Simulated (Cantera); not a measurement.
An adiabatic, constant-pressure homogeneous reactor starts with 2.99 % C2H4, 20.4 % O2, 76.6 % N2, equivalence ratio 0.44, at 1573 K and 6080 Torr.

Detailed kinetics in Cantera: GRI-Mech 3.0 (53 species, 325 reactions). GRI-Mech 3.0 was tuned for natural gas; its chemistry of ethylene as a main component is partial and can be far from experiment.

Problem. Predict: time of steepest temperature rise; temperature at 0.300 s; equilibrium temperature; x(O2) at 0.300 s; x(NO) at 0.300 s; x(CO2) at 0.300 s.

Solution. 
- time of steepest temperature rise: 5.74 µs
- temperature at 0.300 s: 2508 K
- equilibrium temperature: 2508 K
- x(O2) at 0.300 s: 0.105 (gas-phase equilibrium 0.105)
- x(NO) at 0.300 s: 0.0162 (gas-phase equilibrium 0.0162)
- x(CO2) at 0.300 s: 0.0572 (gas-phase equilibrium 0.0572)
